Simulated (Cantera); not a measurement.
Feed: 1 mol Ti(NMe₂)₄, 11 mol H₂O, 220 mol N₂, held at 1552 °C and 40.5 Torr.

Equilibrium computed with Cantera from the NASA thermochemical tables; the gas is ideal and each condensed phase is pure. Candidate condensed phases: C, C₆H₆, C₇H₈, C₈H₁₈, H₂O, Ti, TiC, TiN, TiO, TiO₂, Ti₂O₃, Ti₃O₅, Ti₄O₇; 139 gas species. The feed counts by its element totals alone. Condensed phases not in the tables: Magnéli phases beyond Ti₄O₇. Rates play no part.

Base state: N₂ 0.877, H₂ 0.0861, CO 0.0312, H₂O 0.00452, H 0.000556, CO₂ 0.000418 (mole fractions); condensed: Ti₄O₇(s).

Q: What changes in the equilibrium state with this change: H₂O from 11 to 0.74 mol?

A: 
| species | before | after |
|---|---|---|
| N₂ | 0.877 | 0.942 |
| H₂ | 0.0861 | 0.0531 |
| CO | 0.0312 | 0.00314 |
| H₂O | 0.00452 | 2.27e-9 |
| CO₂ | 0.000418 | <1e-9 |
| Ti₄O₇(s), mol | 0.250 | 0 |
| C(graphite), mol | 0 | 5.88 |
| TiC(s), mol | 0 | 1.00 |
TiC: taken at fixed stoichiometry.
